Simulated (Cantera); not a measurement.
Input: 1 mol Si, 1.2 mol HBr, 0.27 mol H2, held at 0.00133 bar.

Cantera equilibrium calculation (NASA polynomials, part measured and part estimated; ideal gas, pure solids and liquids). Candidate condensed phases: Br2, Si; 19 gas species. The tables' values for SiBr3, SiBr are old estimates; treat these amounts as uncertain. Rates play no part.

log p: log10 of the partial pressure in bar; n: condensed amount in mol.

```json
[
 {"T (°C)": "250", "log p H2": "-3.00", "log p SiBr2": "-11.76", "log p SiBr4": "-3.47", "log p HBr": "-6.88", "log p Br": "<-14", "log p SiBr3": "-10.34", "log p SiHBr3": "[?]", "n Si(s)": "0.699", "n Si(l)": "0"},
 {"T (°C)": "450", "log p H2": "-3.01", "log p SiBr2": "-7.52", "log p SiBr4": "-3.48", "log p HBr": "-5.06", "log p Br": "-12.00", "log p SiBr3": "-7.33", "log p SiHBr3": "-5.21", "n Si(s)": "0.701", "n Si(l)": "0"},
 {"T (°C)": "650", "log p H2": "-3.03", "log p SiBr2": "-5.17", "log p SiBr4": "-3.52", "log p HBr": "-4.07", "log p Br": "-8.63", "log p SiBr3": "-5.68", "log p SiHBr3": "-5.17", "n Si(s)": "0.714", "n Si(l)": "0"},
 {"T (°C)": "850", "log p H2": "-3.13", "log p SiBr2": "-3.82", "log p SiBr4": "-3.84", "log p HBr": "-3.55", "log p Br": "-6.53", "log p SiBr3": "-4.84", "log p SiHBr3": "[?]", "n Si(s)": "0.690", "n Si(l)": "0"},
 {"T (°C)": "1050", "log p H2": "-3.20", "log p SiBr2": "-3.45", "log p SiBr4": "-5.19", "log p HBr": "-3.48", "log p Br": "-5.34", "log p SiBr3": "-5.11", "log p SiHBr3": "[?]", "n Si(s)": "0.597", "n Si(l)": "0"},
 {"T (°C)": "1250", "log p H2": "-3.20", "log p SiBr2": "-3.43", "log p SiBr4": "-6.66", "log p HBr": "-3.52", "log p Br": "-4.59", "log p SiBr3": "-5.67", "log p SiHBr3": "[?]", "n Si(s)": "0.585", "n Si(l)": "0"},
 {"T (°C)": "1450", "log p H2": "-3.21", "log p SiBr2": "-3.48", "log p SiBr4": "-7.87", "log p HBr": "-3.56", "log p Br": "-4.01", "log p SiBr3": "-6.17", "log p SiHBr3": "[?]", "n Si(s)": "0", "n Si(l)": "0.609"}
]
```

Q: Fill in the missing entries.

A: 
- 250, log p SiHBr3: -5.38
- 850, log p SiHBr3: -5.41
- 1050, log p SiHBr3: -6.42
- 1250, log p SiHBr3: -7.50
- 1450, log p SiHBr3: -8.40
